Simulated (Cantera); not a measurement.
**Premixed flame**

A freely propagating, adiabatic, planar premixed flame of 6.18 % C2H6, 19.7 % O2, 74.2 % N2, equivalence ratio 1.1, unburnt at 500 K and 750 Torr; multicomponent transport, grid criteria slope 0.08 and curve 0.16, no radiation.

Model: GRI-Mech 3.0 (53 species, 325 reactions), integrated in Cantera. Burning velocities carry a grid error of a few per cent, more on coarse grids.

| z (mm) | T (K) | u (m/s) | x C2H6 | x O2 | x H2O | x OH | x H2 | x CH3 |
|---|---|---|---|---|---|---|---|---|
| -0.942 | 500 | 1.01 | 0.0617 | 0.196 | 2.69e-5 | <1e-8 | 0.00109 | <1e-8 |
| -0.628 | 502 | 1.02 | 0.0616 | 0.196 | 0.000355 | <1e-8 | 0.00342 | <1e-8 |
| -0.471 | 509 | 1.03 | 0.0614 | 0.195 | 0.00136 | <1e-8 | 0.00627 | 1.75e-8 |
| -0.314 | 563 | 1.15 | 0.0600 | 0.189 | 0.00787 | 3.73e-8 | 0.0122 | 6.20e-7 |
| -0.157 | 961 | 2.02 | 0.0442 | 0.152 | 0.0462 | 2.34e-5 | 0.0224 | 0.000324 |
| -0.0785 | 1393 | 3.01 | 0.0194 | 0.108 | 0.0848 | 0.000241 | 0.0276 | 0.00277 |
| 0 | 1794 | 3.95 | 0.00129 | 0.0592 | 0.122 | 0.00222 | 0.0280 | 0.00283 |
| 0.0785 | 1962 | 4.33 | 4.60e-6 | 0.0305 | 0.140 | 0.00622 | 0.0225 | 0.000281 |
| 0.157 | 2007 | 4.41 | <1e-8 | 0.0198 | 0.144 | 0.00840 | 0.0192 | 1.41e-5 |
| 0.314 | 2049 | 4.48 | <1e-8 | 0.0141 | 0.144 | 0.00919 | 0.0186 | 3.76e-8 |
| 0.628 | 2102 | 4.57 | <1e-8 | 0.0115 | 0.145 | 0.00901 | 0.0184 | <1e-8 |
| 1.26 | 2167 | 4.70 | <1e-8 | 0.00935 | 0.149 | 0.00835 | 0.0170 | <1e-8 |
| 2.51 | 2236 | 4.82 | <1e-8 | 0.00691 | 0.154 | 0.00723 | 0.0152 | <1e-8 |
x: mole fraction of selected species; z is measured from the peak of heat release.

```json
{
 "laminar_burning_velocity": "101 cm/s",
 "thermal_thickness": "0.314 mm",
 "peak x(OH)": "0.00921",
 "peak x(H2)": "0.0289",
 "peak x(CH3)": "0.00399",
 "grid_points": "144"
}
```
